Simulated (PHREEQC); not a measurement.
Solution (60 °C): 0.00038 mol/kgw PbCl2 and 5.4e-05 mol/kgw NH4HF2. Closed to the air; pH follows from the charge balance.

Computed with PHREEQC (ion-association model, wateq4f.dat).

**Question.** Give the saturation index SI = log(IAP/K) of PbF2 (PbF2), Matlockite (PbClF), Pb(OH)2 (Pb(OH)2), Cotunnite (PbCl2), before anything precipitates. Which could form?

**Answer.** PbF2 -4.09; Matlockite -1.88; Pb(OH)2 -1.82; Cotunnite -5.47. All of them are undersaturated. (pH 4.38.)

At this temperature some constants are extrapolated from 25 °C, and those without enthalpy data are left unchanged.

A positive SI says that a solid can form, not how fast.
